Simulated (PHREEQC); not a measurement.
Part of a PHREEQC output (ion-association model, wateq4f.dat) (species under 1e-09 mol/kgw left out):

```
Initial solution 1.

-----------------------------Solution composition------------------------------

	Elements           Molality       Moles

	Na                2.414e-03   2.414e-03
	Si                7.100e-06   7.100e-06

----------------------------Description of solution----------------------------

                                       pH  =  11.357      Charge balance
                                       pe  =   4.000
                        Activity of water  =   1.000
                 Ionic strength (mol/kgw)  =   2.414e-03
                       Mass of water (kg)  =   1.000e+00
                 Total alkalinity (eq/kg)  =   2.414e-03
                       Temperature (°C)  =  25.00
                  Electrical balance (eq)  =  -3.903e-18
 Percent error, 100*(Cat-|An|)/(Cat+|An|)  =  -0.00
                               Iterations  =  10
                                  Total H  = 1.110149e+02
                                  Total O  = 5.550865e+01

----------------------------Distribution of species----------------------------

                                               Log       Log       Log    mole V
   Species          Molality    Activity  Molality  Activity     Gamma  cm³/mol

   OH-             2.407e-03   2.279e-03    -2.618    -2.642    -0.024     (0)
   H2O             5.551e+01   9.999e-01     1.744    -0.000     0.000     18.07
Na            2.414e-03
   Na+             2.414e-03   2.288e-03    -2.617    -2.641    -0.023     (0)
Si            7.100e-06
   H3SiO4-         6.786e-06   6.428e-06    -5.168    -5.192    -0.024     (0)
   H4SiO4          1.913e-07   1.914e-07    -6.718    -6.718     0.000     (0)
   H2SiO4-2        1.231e-07   9.955e-08    -6.910    -7.002    -0.092     (0)

------------------------------Saturation indices-------------------------------

  Phase               SI** log IAP   log K(298 K,   1 atm)

  Chalcedony       -3.17     -6.72   -3.55  SiO2
  Cristobalite     -3.13     -6.72   -3.59  SiO2
  H2(g)           -30.71    -33.86   -3.15  H2
  H2O(g)           -1.51     -0.00    1.51  H2O
  O2(g)           -21.76    -24.65   -2.89  O2
  Quartz           -2.74     -6.72   -3.98  SiO2
  Silicagel        -3.70     -6.72   -3.02  SiO2
  SiO2(a)          -4.01     -6.72   -2.71  SiO2

**For a gas, SI = log10(fugacity). Fugacity = pressure * phi / 1 atm.
  For ideal gases, phi = 1.
```

### Question
What share of the Si does its main species hold, and what mean charge does dissolved Si carry?

### Answer
H3SiO4- holds 96 % of the Si; over all its species the charge per Si is -0.99.

No solid was allowed to form. Rows of some solids may be left out of the saturation table. The pe isn't typed and stays at its default of 4, so the indices of metals, sulfur and redox gases mean little.
